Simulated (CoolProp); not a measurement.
A simple Rankine cycle with diethyl ether: condensing at 305.15 K, boiler at 2.47 MPa, turbine inlet 482.4 K, turbine efficiency 0.85, pump efficiency 0.6, no recuperator. Each further row changes one setting.

Model: reference Helmholtz-energy equation of state, Thol 2014, in CoolProp.

| case | thermal efficiency (%) | net work (kJ/kg) | heat in (kJ/kg) | turbine exit temperature (K) | volume ratio over the turbine |
|---|---|---|---|---|---|
| as stated | 18.0 | 118 | 653 | 400.2 | 29.0 |
| turbine inlet 502.4 K | 17.8 | 126 | 705 | … | 27.8 |
| condensing temperature 297.15 K | 19.1 | 128 | 672 | 394.4 | 38.7 |
| boiler pressure 1.73 MPa | 16.5 | … | 673 | 413.3 | 18.8 |
| turbine efficiency 0.75 | 15.8 | 103 | 653 | 407.5 | … |

**Question.** Fill in the missing entries.

**Answer.** 
- turbine inlet 502.4 K, turbine exit temperature (K): 421.8
- boiler pressure 1.73 MPa, net work (kJ/kg): 111
- turbine efficiency 0.75, volume ratio over the turbine: 29.6
